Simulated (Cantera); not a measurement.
Mixture: C2H4 : O2 : N2 = 1 : 5 : 22 (molar parts), at 3.95 atm, adiabatic and at constant volume. Ignition delay is the time to a rise of 400 K.

Model: GRI-Mech 3.0 (53 species, 325 reactions), integrated in Cantera. GRI-Mech 3.0 was tuned for natural gas; its chemistry of ethylene as a main component is partial and can be far from experiment.

Problem. What does this change do: pressure from 3.95 atm to 4.93 atm?

Solution. 
| quantity | before | after |
|---|---|---|
| delay at 1250 K | 0.193 ms | 0.221 ms |
| delay at 1325 K | 48.2 µs | 47.9 µs |
| delay at 1400 K | 22.9 µs | 20.4 µs |
| delay at 1475 K | 14.0 µs | 12.0 µs |
| delay at 1550 K | 9.64 µs | 8.06 µs |
| delay at 1625 K | 7.09 µs | 5.86 µs |
| delay at 1700 K | 5.45 µs | 4.47 µs |
| apparent activation energy between 1550 and 1700 K | 83 kJ/mol | 86 kJ/mol |
